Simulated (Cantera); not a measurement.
## Equilibrium for silicon carbide growth: SiHCl₃ + C₂H₄ + H₂

A closed system holds: 1 mol SiHCl₃, 0.37 mol C₂H₄, a varied amount of H₂, held at 77.0 mbar.

These are equilibrium values from Cantera (NASA tables, ideal gas, pure condensed phases), not measurements of a reactor. Candidate condensed phases: C, C₆H₆, C₇H₈, C₈H₁₈, Si, SiC; 109 gas species. Mutual solubility and eutectic melting of coexisting phases are not modelled. The tables' values for SiCl₃ are old estimates. Kinetics and transport are ignored.

### Question
Map the stable condensed phases over T = 1323, 1423, 1523, 1623, 1723, 1823, 1923, 2023, 2123, 2223, 2323, 2423 K and n(H₂) in mol = 45, 83, 150, 290, 530, 980, 1800.

### Answer
```
T in K \ n(H₂) in mol
           45   83  150  290  530  980 1800
   2423     A    B    B    B    B    B    B
   2323     A    A    A    B    B    B    B
   2223     A    A    A    A    B    B    B
   2123     A    A    A    A    A    A    B
   2023     A    A    A    A    A    A    A
   1923     A    C    C    C    C    A    A
   1823     A    C    C    C    C    C    C
   1723     A    A    C    C    C    C    C
   1623     A    A    C    C    C    C    C
   1523     A    C    C    C    C    C    C
   1423     A    C    C    C    C    C    C
   1323     A    C    C    C    C    C    C
```
A: SiC; B: gas only; C: Si + SiC.
